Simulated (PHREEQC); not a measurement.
PHREEQC input (ion-association model, wateq4f.dat):

```
SOLUTION 1
  temp 31
  units mol/kgw
  pH 7 charge
  N(-3) 0.021
  B 0.019
END
```

Output (species under 1e-12 mol/kgw left out):

```
Initial solution 1.

-----------------------------Solution composition------------------------------

	Elements           Molality       Moles

	B                 1.900e-02   1.900e-02
	N(-3)             2.100e-02   2.100e-02

----------------------------Description of solution----------------------------

                                       pH  =   9.169      Charge balance
                                       pe  =   4.000
                        Activity of water  =   0.999
                 Ionic strength (mol/kgw)  =   9.780e-03
                       Mass of water (kg)  =   1.000e+00
                 Total alkalinity (eq/kg)  =   2.100e-02
                       Temperature (°C)  =  31.00
                  Electrical balance (eq)  =  -1.447e-15
 Percent error, 100*(Cat-|An|)/(Cat+|An|)  =  -0.00
                               Iterations  =   7
                                  Total H  = 1.111325e+02
                                  Total O  = 5.556324e+01

----------------------------Distribution of species----------------------------

                                               Log       Log       Log    mole V
   Species          Molality    Activity  Molality  Activity     Gamma  cm³/mol

   OH-             2.544e-05   2.290e-05    -4.595    -4.640    -0.046     (0)
   H+              7.429e-10   6.784e-10    -9.129    -9.169    -0.039      0.00
   H2O             5.551e+01   9.993e-01     1.744    -0.000     0.000     18.10
B             1.900e-02
   H2BO3-          9.754e-03   8.751e-03    -2.011    -2.058    -0.047     (0)
   H3BO3           9.246e-03   9.267e-03    -2.034    -2.033     0.001     (0)
N(-3)         2.100e-02
   NH3             1.122e-02   1.122e-02    -1.950    -1.950     0.000     (0)
   NH4+            9.780e-03   8.820e-03    -2.010    -2.055    -0.045     (0)

------------------------------Saturation indices-------------------------------

  Phase               SI** log IAP   log K(304 K,   1 atm)

  H2(g)           -26.34    -29.51   -3.18  H2
  H2O(g)           -1.36     -0.00    1.36  H2O
  NH3(g)           -3.60     -1.95    1.65  NH3
  O2(g)           -28.52    -31.46   -2.93  O2

**For a gas, SI = log10(fugacity). Fugacity = pressure * phi / 1 atm.
  For ideal gases, phi = 1.
```

No solid was allowed to form. Rows of some solids may be left out of the saturation table. The pe isn't typed and stays at its default of 4, so the indices of metals, sulfur and redox gases mean little.
